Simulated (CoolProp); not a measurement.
CF3OCH3 (HFE-143m) along the isotherm -28.15 °C: Z from the reference equation and from simpler models built on Tc = 104.8 °C, pc = 3.645 MPa, ω = 0.289; each cubic takes its own stable root.

Values from CoolProp's reference Helmholtz-energy equation of state, Akasaka 2012.

```csv
p (MPa),phase,reference,van der Waals,Redlich-Kwong,Peng-Robinson
0.0228,gas,0.9882,0.9949,0.9929,0.9916
0.0518,gas,0.9731,0.9883,0.9837,0.9808
0.118,liquid,0.004640,0.9731,0.9622,0.004874
0.268,liquid,0.01054,0.9366,0.01302,0.01106
0.611,liquid,0.02400,0.04338,0.02963,0.02520
1.39,liquid,0.05451,0.09801,0.06717,0.05722
3.16,liquid,0.1235,0.2197,0.1515,0.1295
```

At some of these states van der Waals, Redlich-Kwong gives the other phase, because its saturation line lies elsewhere.
